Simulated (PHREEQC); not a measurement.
PHREEQC input (ion-association model, phreeqc.dat):

```
SOLUTION 1
  temp 25
  units mol/kgw
  pH 7 charge
  Cl 0.088
  Cu(2) 0.044
  S(6) 0.0013
  Na 0.0026
END
```

Output (species under 1e-10 mol/kgw left out):

```
Initial solution 1.

-----------------------------Solution composition------------------------------

	Elements           Molality       Moles

	Cl                8.800e-02   8.800e-02
	Cu(2)             4.400e-02   4.400e-02
	Na                2.600e-03   2.600e-03
	S(6)              1.300e-03   1.300e-03

----------------------------Description of solution----------------------------

                                       pH  =   4.432      Charge balance
                                       pe  =   4.000
    Specific Conductance (µS/cm,  25°C)  = 8410
                        Density (g/cm³)  =   1.00258
                               Volume (L)  =   1.00351
                        Activity of water  =   0.998
                 Ionic strength (mol/kgw)  =   1.262e-01
                       Mass of water (kg)  =   1.000e+00
                 Total alkalinity (eq/kg)  =   2.339e-15
                       Temperature (°C)  =  25.00
                  Electrical balance (eq)  =   1.145e-12
 Percent error, 100*(Cat-|An|)/(Cat+|An|)  =   0.00
                               Iterations  =   9
                                  Total H  = 1.110125e+02
                                  Total O  = 5.551146e+01

----------------------------Distribution of species----------------------------

                                               Log       Log       Log    mole V
   Species          Molality    Activity  Molality  Activity     Gamma  cm³/mol

   H+              4.537e-05   3.702e-05    -4.343    -4.432    -0.088      0.00
   OH-             3.669e-10   2.728e-10    -9.435    -9.564    -0.129     -3.67
   H2O             5.551e+01   9.978e-01     1.744    -0.001     0.000     18.07
Cl            8.800e-02
   Cl-             8.445e-02   6.331e-02    -1.073    -1.199    -0.125     18.37
   CuCl+           3.380e-03   2.543e-03    -2.471    -2.595    -0.124      1.00
   CuCl2           8.400e-05   8.648e-05    -4.076    -4.063     0.013     31.02
   CuCl3-          2.582e-08   1.943e-08    -7.588    -7.712    -0.124     (0)
Cu(2)         4.400e-02
   Cu+2            3.984e-02   1.493e-02    -1.400    -1.826    -0.426    -25.89
   CuCl+           3.380e-03   2.543e-03    -2.471    -2.595    -0.124      1.00
   CuSO4           6.544e-04   6.737e-04    -3.184    -3.172     0.013     13.09
   CuCl2           8.400e-05   8.648e-05    -4.076    -4.063     0.013     31.02
   Cu2(OH)2+2      2.031e-05   7.082e-06    -4.692    -5.150    -0.458     (0)
   CuOH+           5.347e-06   4.023e-06    -5.272    -5.395    -0.124     (0)
   Cu(OH)2         2.201e-07   2.265e-07    -6.657    -6.645     0.013     (0)
   CuCl3-          2.582e-08   1.943e-08    -7.588    -7.712    -0.124     (0)
Na            2.600e-03
   Na+             2.597e-03   2.005e-03    -2.586    -2.698    -0.112     -1.04
   NaSO4-          2.869e-06   2.221e-06    -5.542    -5.653    -0.111     16.68
S(6)          1.300e-03
   CuSO4           6.544e-04   6.737e-04    -3.184    -3.172     0.013     13.09
   SO4-2           6.417e-04   2.211e-04    -3.193    -3.655    -0.463     15.73
   NaSO4-          2.869e-06   2.221e-06    -5.542    -5.653    -0.111     16.68
   HSO4-           1.035e-06   7.957e-07    -5.985    -6.099    -0.114     40.57

------------------------------Saturation indices-------------------------------

  Phase               SI** log IAP   log K(298 K,   1 atm)

  H2(g)           -16.91    -20.01   -3.10  H2
  H2O(g)           -1.50     -0.00    1.50  H2O
  Halite           -5.47     -3.90    1.57  NaCl
  O2(g)           -49.46    -52.36   -2.89  O2

**For a gas, SI = log10(fugacity). Fugacity = pressure * phi / 1 atm.
  For ideal gases, phi = 1.
```

Precipitation was switched off in this run. Rows of some solids may be left out of the saturation table. The pe isn't typed and stays at its default of 4, so the indices of metals, sulfur and redox gases mean little.
